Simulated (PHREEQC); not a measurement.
Predominance of Ag at 25 °C: total Ag 0.0007 mol/kgw, in an inert sodium salt; pH is set by adding NaOH or an inert acid, and the ionic strength runs from 0.013 to 0.15 mol/kgw over the map. No CO2 enters from the air. The second axis is pe, inside the stability field of water, with full redox equilibrium. The run lets Ag2O, AgMetal precipitate or redissolve, and no other solid.  Each point names the form that holds most of the Ag.

All values are PHREEQC results (ion-association model, wateq4f.dat), not measurements.

Q: Which form predominates at each of these points? (1) pH 7, pe 8 (Eh 0.47 V); (2) pH 4, pe 12 (Eh 0.71 V); (3) pH 2, pe 2 (Eh 0.12 V); (4) pH 2, pe 16 (Eh 0.95 V).

A: (1) AgMetal (solid); (2) Ag+; (3) AgMetal (solid); (4) Ag+.

Phases and species missing from the database can't appear, and slow reactions may keep a real system off this map.
